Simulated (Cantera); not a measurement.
Cantera run, input and output.

```python
import numpy as np
import cantera as ct

gas = ct.Solution("gri30.yaml")
gas.TPX = 1523, 420000, {'CH3OH': 0.028, 'O2': 0.0053, 'N2': 1, 'CH4': 0.0067}
inlet = ct.Reservoir(gas, clone=True)

reactor = ct.IdealGasConstPressureReactor(gas, energy="off", clone=False)
exhaust = ct.Reservoir(gas, clone=True)
tau = [9.6, 1.5, 0.23, 0.036, 0.0056, 0.00086, 0.00013][0]
for a, b in ((inlet, reactor), (reactor, exhaust)):
    ct.MassFlowController(a, b, mdot=lambda t: reactor.mass / tau)
net = ct.ReactorNet([reactor])
show = ['CH3OH', 'O2', 'H2O2', 'NO', 'CH2CO', 'CH4', 'C2H4']

rows = []
print(f"{'tau/s':>10s}{'T/K':>9s}" + "".join(f"{s:>11s}" for s in show))
for tau in [9.6, 1.5, 0.23, 0.036, 0.0056, 0.00086, 0.00013]:
    net.initial_time = 0.0
    net.advance(30 * tau)
    before = gas.X
    net.advance(40 * tau)
    drift = np.max(np.abs(gas.X - before) / (gas.X + 1e-9))
    rows.append([gas.T, *gas[show].X, drift])
    print(f"{tau:10.3e}{gas.T:9.1f}" + "".join(f"{x:11.3e}" for x in gas[show].X))
```

Result:

```
     tau/s      T/K      CH3OH         O2       H2O2         NO      CH2CO        CH4       C2H4
 9.600e+00   1523.0  1.436e-06  6.790e-06  1.743e-11  5.100e-11  2.229e-07  2.592e-03  7.155e-05
 1.500e+00   1523.0  8.199e-06  3.811e-05  1.151e-10  1.845e-10  6.847e-07  4.004e-03  5.664e-05
 2.300e-01   1523.0  3.636e-05  1.542e-04  8.631e-10  7.811e-10  2.008e-06  4.763e-03  5.002e-05
 3.600e-02   1523.0  1.248e-04  4.199e-04  7.071e-09  2.374e-09  4.652e-06  4.797e-03  6.528e-05
 5.600e-03   1523.0  4.460e-04  8.915e-04  6.362e-08  3.938e-09  6.491e-06  4.926e-03  8.645e-05
 8.600e-04   1523.0  1.928e-03  1.442e-03  7.226e-07  3.343e-09  4.219e-06  5.247e-03  6.543e-05
 1.300e-04   1523.0  7.394e-03  2.099e-03  8.230e-06  3.027e-09  3.021e-06  5.611e-03  1.923e-05
```

Cantera simulation using GRI-Mech 3.0 (53 species, 325 reactions); the numbers are that mechanism's predictions, not measurements. GRI-Mech 3.0 was tuned for natural gas; its chemistry of methanol as a main component is partial and can be far from experiment.
